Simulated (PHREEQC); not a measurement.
Solution (25 °C): 0.13 mol/kgw CdCl2, 0.18 mol/kgw Na2SO4 and 0.016 mol/kgw LiF. Closed to the air; pH follows from the charge balance.

Computed with PHREEQC (ion-association model, phreeqc.dat).

### Question
Give the saturation index SI = log(IAP/K) of Halite (NaCl), Cd(OH)2 (Cd(OH)2), before anything precipitates. Which could form?

### Answer
Halite -3.18; Cd(OH)2 -4.02. All of them are undersaturated. (pH 6.00.)
